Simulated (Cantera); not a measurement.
Standard-state values (1 bar) from the NASA 1993 polynomials, evaluated with Cantera. Values are per mole of reaction as written; species without (g) are pure solids or liquids, kept so even where they would boil at 1 bar.

2 Ti₃O₅ = Ti₂O₃ + Ti₄O₇, with ΔH° = -7.0 kJ and ΔS° = 17.6 J/K at 300 K.

Question: How far is the shortcut ΔG° ≈ ΔH°(300 K) − T·ΔS°(300 K) from the full temperature-dependent value at 1750, 1850, 1950, 2050, 2150, 2250, 2350, 2450 K?

Answer: 
| T (K) | shortcut (kJ) | full (kJ) | difference (kJ) | difference in log10 K | condensed phases |
|---|---|---|---|---|---|
| 1750 | -37.7 | 15.0 | -52.8 | 1.57 | Ti₃O₅(s), Ti₂O₃(s), Ti₄O₇(s) |
| 1850 | -39.5 | 17.1 | -56.6 | 1.60 | Ti₃O₅(s), Ti₂O₃(s), Ti₄O₇(s) |
| 1950 | -41.3 | 19.3 | -60.6 | 1.62 | Ti₃O₅(s), Ti₂O₃(s), Ti₄O₇(s) |
| 2050 | -43.0 | 10.1 | -53.1 | 1.35 | Ti₃O₅(s), Ti₂O₃(s), Ti₄O₇(l) |
| 2150 | -44.8 | 15.8 | -60.6 | 1.47 | Ti₃O₅(l), Ti₂O₃(l), Ti₄O₇(l) |
| 2250 | -46.5 | 18.5 | -65.0 | 1.51 | Ti₃O₅(l), Ti₂O₃(l), Ti₄O₇(l) |
| 2350 | -48.3 | 21.1 | -69.4 | 1.54 | Ti₃O₅(l), Ti₂O₃(l), Ti₄O₇(l) |
| 2450 | -50.0 | 23.9 | -73.9 | 1.58 | Ti₃O₅(l), Ti₂O₃(l), Ti₄O₇(l) |
The shortcut ignores heat capacities and the phase changes listed.
